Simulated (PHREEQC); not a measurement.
**Buffer**

A solution holds 0.0067 mol/kgw KHCO3, 0.68 mol/kgw Na2SO4 and 0.073 mol/kgw KCl, at 25 °C. Closed to the air; pH follows from the charge balance.

The numbers come from PHREEQC with the ion-association model, wateq4f.dat.

Each row changes one thing in this solution. This is a speciation only: nothing precipitates in the calculation.

```json
[
 {"case": "as made", "pH": "7.54", "ionic strength (mol/kgw)": "1.49", "Na+ (mol/kgw)": "1.06", "SO4-2 (mol/kgw)": "0.366", "NaSO4- (mol/kgw)": "0.296", "K+ (mol/kgw)": "0.0612", "SI of Mirabilite (Na2SO4:10H2O)": "-0.55", "SI of Nahcolite (NaHCO3)": "-2.02"},
 {"case": "temperature from 25 to 30 °C", "pH": "7.46", "ionic strength (mol/kgw)": "1.48", "Na+ (mol/kgw)": "1.06", "SO4-2 (mol/kgw)": "0.363", "NaSO4- (mol/kgw)": "0.298", "K+ (mol/kgw)": "0.0602", "SI of Mirabilite (Na2SO4:10H2O)": "-0.80", "SI of Nahcolite (NaHCO3)": "-2.08"},
 {"case": "KHCO3 replaced by (NH4)2CO3 at the same molality", "pH": "9.11", "ionic strength (mol/kgw)": "1.49", "Na+ (mol/kgw)": "1.06", "SO4-2 (mol/kgw)": "0.364", "NaSO4- (mol/kgw)": "0.294", "K+ (mol/kgw)": "0.0561", "SI of Mirabilite (Na2SO4:10H2O)": "-0.56", "SI of Nahcolite (NaHCO3)": "-2.29"},
 {"case": "KHCO3 from 0.0067 to 0.067 mol/kgw", "pH": "7.54", "ionic strength (mol/kgw)": "1.53", "Na+ (mol/kgw)": "1.06", "SO4-2 (mol/kgw)": "0.360", "NaSO4- (mol/kgw)": "0.288", "K+ (mol/kgw)": "0.108", "SI of Mirabilite (Na2SO4:10H2O)": "-0.57", "SI of Nahcolite (NaHCO3)": "-1.02"},
 {"case": "KCl from 0.073 to 0.365 mol/kgw", "pH": "7.52", "ionic strength (mol/kgw)": "1.72", "Na+ (mol/kgw)": "1.09", "SO4-2 (mol/kgw)": "0.335", "NaSO4- (mol/kgw)": "0.269", "K+ (mol/kgw)": "0.295", "SI of Mirabilite (Na2SO4:10H2O)": "-0.62", "SI of Nahcolite (NaHCO3)": "-2.01"},
 {"case": "Na2SO4 from 0.68 to 0.068 mol/kgw", "pH": "7.94", "ionic strength (mol/kgw)": "0.252", "Na+ (mol/kgw)": "0.127", "SO4-2 (mol/kgw)": "0.0523", "NaSO4- (mol/kgw)": "0.00891", "K+ (mol/kgw)": "0.0729", "SI of Mirabilite (Na2SO4:10H2O)": "-2.83", "SI of Nahcolite (NaHCO3)": "-2.82"},
 {"case": "KHCO3 from 0.0067 to 0.00067 mol/kgw", "pH": "7.54", "ionic strength (mol/kgw)": "1.49", "Na+ (mol/kgw)": "1.06", "SO4-2 (mol/kgw)": "0.366", "NaSO4- (mol/kgw)": "0.296", "K+ (mol/kgw)": "0.0565", "SI of Mirabilite (Na2SO4:10H2O)": "-0.55", "SI of Nahcolite (NaHCO3)": "-3.02"},
 {"case": "diluted 5-fold with water", "pH": "7.85", "ionic strength (mol/kgw)": "0.360", "Na+ (mol/kgw)": "0.242", "SO4-2 (mol/kgw)": "0.104", "NaSO4- (mol/kgw)": "0.0298", "K+ (mol/kgw)": "0.0137", "SI of Mirabilite (Na2SO4:10H2O)": "-2.05", "SI of Nahcolite (NaHCO3)": "-3.28"},
 {"case": "0.021 mol/kgw H3PO4 added", "pH": "2.85", "ionic strength (mol/kgw)": "1.49", "Na+ (mol/kgw)": "1.07", "SO4-2 (mol/kgw)": "0.359", "NaSO4- (mol/kgw)": "0.292", "K+ (mol/kgw)": "0.0614", "SI of Mirabilite (Na2SO4:10H2O)": "-0.56", "SI of Nahcolite (NaHCO3)": "-5.09"}
]
```

The ionic strength passes 0.7 mol/kgw, the rough limit of the ion-association models, in as made; temperature from 25 to 30 °C; KHCO3 replaced by (NH4)2CO3 at the same molality; KHCO3 from 0.0067 to 0.067 mol/kgw; KCl from 0.073 to 0.365 mol/kgw; KHCO3 from 0.0067 to 0.00067 mol/kgw; 0.021 mol/kgw H3PO4 added. Complexes and solids missing from the database can't appear.
